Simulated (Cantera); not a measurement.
A closed system holds: 1 mol c-C₄F₈, 0.39 mol H₂, at 750 Torr.

Equilibrium computed with Cantera from the NASA thermochemical tables; the gas is ideal and each condensed phase is pure. Candidate condensed phases: C, C₆H₆, C₇H₈, C₈H₁₈; 95 gas species. The feed counts by its element totals alone. The tables' values for C₂F₄ are old estimates; treat these amounts as uncertain. Gases not in the tables: C₂F₆ and larger saturated fluorocarbons. The numbers say what is thermodynamically allowed, not how fast it happens. All values below are at 2377 °C.

Base state: CF₂ 0.344, CF₄ 0.303, HF 0.226, F 0.0903, CF₃ 0.0321, CF 0.00455, C₂F₄ 0.000106, C₂F₂ 6.27e-5 (mole fractions); condensed: C(graphite).

### Question
What changes in the equilibrium state with this change: H₂ from 0.39 to 0.15 mol?

### Answer
```csv
species,before,after
CF₂,0.344,0.385
CF₄,0.303,0.379
HF,0.226,0.0975
CF₃,0.0321,0.0379
F,0.0903,0.0955
H,1.66e-5,6.77e-6
CHF₃,2.60e-5,1.25e-5
C₂F₄,0.000106,0.000133
"C(graphite), mol",1.64,1.52
```
